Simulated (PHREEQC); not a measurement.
0.063 g of hydrous ferric oxide (600 m²/g; 0.2 weak and 0.005 strong sites per Fe, Dzombak-Morel constants, diffuse double layer) in 1 kg of water with 0.1 mol/kgw of an inert sodium salt and 0.00013 mol/kgw CdCl2, at 25 °C; the pH is set by adding NaOH or the inert anion's acid. Oxygen is held at 0.21 atm. No CO2 enters from the air. Precipitation was switched off in this run.

Base run: PHREEQC, ion-association model, wateq4f.dat. Each further column changes one thing. The table gives Cd sorbed (%).

```tsv
pH	base	background salt from 0.1 to 0.01 mol/kgw	oxide from 0.063 to 0.32 g/kgw	5.9e-05 mol/kgw SrCl2 added
4	0.0	0.0	0.0	0.0
4.5	0.0	0.0	0.1	0.0
5	0.1	0.1	0.6	0.1
5.5	0.7	0.7	3.3	0.7
6	2.0	2.0	9.9	2.0
6.5	3.3	?	16.2	3.3
7.5	19.9	21.4	65.7	19.8
8	36.2	37.2	91.2	36.2
8.5	48.8	48.5	98.6	48.8
9	55.7	54.1	99.8	?
9.5	58.4	56.3	100.0	58.3
10	58.9	?	100.0	58.8
```

### Question
Fill in the missing entries.

### Answer

- 6.5, background salt from 0.1 to 0.01 mol/kgw: 3.4
- 9, 5.9e-05 mol/kgw SrCl2 added: 55.6
- 10, background salt from 0.1 to 0.01 mol/kgw: 56.8

In at least one series the solution becomes supersaturated in solids that the run did not let form, among them Cd(OH)2.
